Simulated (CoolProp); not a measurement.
A single-stage vapour-compression cycle with the fluid: evaporating at 316.15 K (dew point), condensing at 360.15 K (bubble point), superheat 2 K, subcooling 5 K, compressor efficiency 0.65, no pressure losses. The same conditions are run with several fluids, on thermodynamics alone (safety and materials aside).

Computed with CoolProp (reference Helmholtz-energy equation of state of each fluid (neopentane: Lemmon 2006; R22: Kamei 1995; R1233zd(E): Akasaka 2022; hydrogen sulfide: Lemmon 2006; R1336mzz(Z): McLinden 2020; diethyl ether: Thol 2014)).

Rank neopentane, R22, R1233zd(E), hydrogen sulfide, R1336mzz(Z), diethyl ether by cooling COP, highest first.

diethyl ether (3.92), R1233zd(E) (3.89), R1336mzz(Z) (3.79), neopentane (3.63), hydrogen sulfide (3.16), R22 (3.12)

```tsv
fluid	pressure ratio	discharge temperature (K)	refrigerating effect (kJ/kg)	volumetric capacity (kJ/m³)
neopentane	2.92	360.2	192	1690
R22	2.54	388.5	106	7480
R1233zd(E)	3.28	367.8	133	1690
hydrogen sulfide	2.35	417.2	272	14000
R1336mzz(Z)	3.63	360.2	111	1040
diethyl ether	3.53	361.9	257	1040
```

The compression ends wet for: neopentane; R1336mzz(Z).
